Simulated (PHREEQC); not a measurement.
A made-up water analysis in mmol/kgw, 25 °C, pH 6.5, pe 12.3: Na 0.00215; K 0.000539; Ca 0.000442; Mg 0.000117; Cl 0.000499; S(6) 0.000728; Alkalinity (meq/kgw) 0.00182; Br 1.97e-06; B 2.05e-05; Cu(2) 1.98e-05; Ba 9.63e-05; Cd 2.49e-05; Li 1.31e-06.

Valence states are taken as typed.

Computed with PHREEQC (ion-association model, phreeqc.dat).

Task: Give the saturation index SI = log(IAP/K) of Barite (BaSO4), Otavite (CdCO3), before anything precipitates. Which could form?

Result: Barite -3.32; Otavite -5.02. All of them are undersaturated. (pH 6.50.)

The database's constant for dissolved Cu(OH)2 is higher than later reviews accept.
